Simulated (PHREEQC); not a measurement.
PHREEQC input (ion-association model, wateq4f.dat):

```
SOLUTION 1
  temp 20
  units mol/kgw
  pH 7 charge
  Cl 0.0344
  Cd 0.016
  Na 0.00025
END
```

Output (species under 1e-08 mol/kgw left out):

```
Initial solution 1.

-----------------------------Solution composition------------------------------

	Elements           Molality       Moles

	Cd                1.600e-02   1.600e-02
	Cl                3.440e-02   3.440e-02
	Na                2.500e-04   2.500e-04

----------------------------Description of solution----------------------------

                                       pH  =   2.727      Charge balance
                                       pe  =   4.000
                        Activity of water  =   0.999
                 Ionic strength (mol/kgw)  =   3.181e-02
                       Mass of water (kg)  =   1.000e+00
                 Total alkalinity (eq/kg)  =  -2.150e-03
                       Temperature (°C)  =  20.00
                  Electrical balance (eq)  =  -8.841e-16
 Percent error, 100*(Cat-|An|)/(Cat+|An|)  =  -0.00
                               Iterations  =   8
                                  Total H  = 1.110146e+02
                                  Total O  = 5.550622e+01

----------------------------Distribution of species----------------------------

                                               Log       Log       Log    mole V
   Species          Molality    Activity  Molality  Activity     Gamma  cm³/mol

   H+              2.150e-03   1.876e-03    -2.668    -2.727    -0.059      0.00
   H2O             5.551e+01   9.993e-01     1.744    -0.000     0.000     18.05
Cd            1.600e-02
   CdCl+           8.378e-03   7.102e-03    -2.077    -2.149    -0.072     (0)
   Cd+2            7.011e-03   3.621e-03    -2.154    -2.441    -0.287     (0)
   CdCl2           6.025e-04   6.070e-04    -3.220    -3.217     0.003     (0)
   CdCl3-          8.740e-06   7.410e-06    -5.058    -5.130    -0.072     (0)
Cl            3.440e-02
   Cl-             2.479e-02   2.089e-02    -1.606    -1.680    -0.074     (0)
   CdCl+           8.378e-03   7.102e-03    -2.077    -2.149    -0.072     (0)
   CdCl2           6.025e-04   6.070e-04    -3.220    -3.217     0.003     (0)
   CdCl3-          8.740e-06   7.410e-06    -5.058    -5.130    -0.072     (0)
Na            2.500e-04
   Na+             2.500e-04   2.124e-04    -3.602    -3.673    -0.071     (0)

------------------------------Saturation indices-------------------------------

  Phase               SI** log IAP   log K(293 K,   1 atm)

  Cd(gamma)       -24.26    -10.44   13.82  Cd
  Cd(OH)2         -10.64      3.01   13.65  Cd(OH)2
  Cd(OH)2(a)      -10.98      3.01   13.99  Cd(OH)2
  CdCl2            -5.18     -5.80   -0.62  CdCl2
  CdCl2:2.5H2O     -3.84     -5.80   -1.96  CdCl2:2.5H2O
  CdCl2:H2O        -4.11     -5.80   -1.69  CdCl2:H2O
  CdMetal         -24.16    -10.44   13.72  Cd
  CdOHCl           -5.01     -1.39    3.61  CdOHCl
  H2(g)           -13.45    -16.58   -3.13  H2
  H2O(g)           -1.64     -0.00    1.64  H2O
  Halite           -6.92     -5.35    1.57  NaCl
  Monteponite     -11.07      3.01   14.08  CdO
  O2(g)           -58.00    -60.86   -2.85  O2

**For a gas, SI = log10(fugacity). Fugacity = pressure * phi / 1 atm.
  For ideal gases, phi = 1.
```

Precipitation was switched off in this run. Rows of some solids may be left out of the saturation table. The pe isn't typed and stays at its default of 4, so the indices of metals, sulfur and redox gases mean little.
